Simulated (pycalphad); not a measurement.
CALPHAD calculation (pycalphad, COST 507 light-alloy database (1999)), 1 atm. The database dates from 1999; later assessments differ in places, in temperatures and in the compounds included. Phase fractions are per mole of atoms.

Give the equilibrium state of Al-1.79N (at.%) at 800 K.


```
T = 800.00 K, P = 101325 Pa, N = 1 mol of atoms
G = -35268 J/mol, H = 8004 J/mol, S = 54.09 J/(mol K)  (SER reference)
chemical potentials (J/mol): Al -30173, N -314777
phase             fraction      x(Al)       x(N)
FCC_A1              0.9642     1.0000      1e-14
ALN                 0.0358     0.5000     0.5000
```

Give the equilibrium state of Al-1.79N (at.%) at 1625 K.

LIQUID, fraction 0.966, with 0.08 N at.%; ALN, fraction 0.034, with 50.0 N at.%.

Database names, with the compositions (at.%) that they take in these runs: ALN: Al 50 N 50. FCC_A1 is fcc.
